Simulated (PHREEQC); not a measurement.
0.26 mol of Quartz (SiO2) reacts with 1 kg of water at 10 °C by the database's rate law, with 0.64 m² per mol, salt factor 1. O2 is buffered at 0.21 atm. CO2 from the air is kept out. Nothing may precipitate in this run.

Base run: PHREEQC, ion-association model, phreeqc.dat. Each further column changes one thing. The table gives dissolved Si (mol/kgw).

```
time (s)      base  surface area ten times larger  temperature from 10 to 25 °C
--------  --------  -----------------------------  ----------------------------
8000      3.95e-12                       3.95e-11                      2.71e-11
20100     9.93e-12                       9.93e-11                      6.80e-11
31800     1.57e-11                       1.57e-10                      1.08e-10
50500     2.50e-11                       2.50e-10                      1.71e-10
127000    6.28e-11                       6.28e-10                      4.29e-10
318000    1.57e-10                        1.57e-9                       1.08e-9
505000    2.50e-10                        2.50e-9                       1.71e-9
800000    3.95e-10                        3.95e-9                       2.71e-9
2010000   9.93e-10                        9.93e-9                       6.80e-9
5050000    2.50e-9                        2.50e-8                       1.71e-8
8000000    3.95e-9                        3.95e-8                       2.70e-8
```

Away from 25 °C the constants follow the database's enthalpies or fits; those with neither stay at their 25 °C values.
